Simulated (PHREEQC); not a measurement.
A solution holds 0.69 mol LiCl, 0.044 mol Na2SO4 and 2.9 mol MgCl2 per kg of water, at 25 °C and 50 atm. Closed to the air; pH follows from the charge balance.

The numbers come from PHREEQC with the Pitzer model, pitzer.dat.

Give the saturation index SI = log(IAP/K) of Thenardite (Na2SO4), Bischofite (MgCl2:6H2O), Mirabilite (Na2SO4:10H2O), before anything precipitates. Which could form?

Thenardite -4.50; Bischofite -2.11; Mirabilite -5.22. All of them are undersaturated.

Under pressure, the constants of complexes without a molar volume in the database are unreliable.
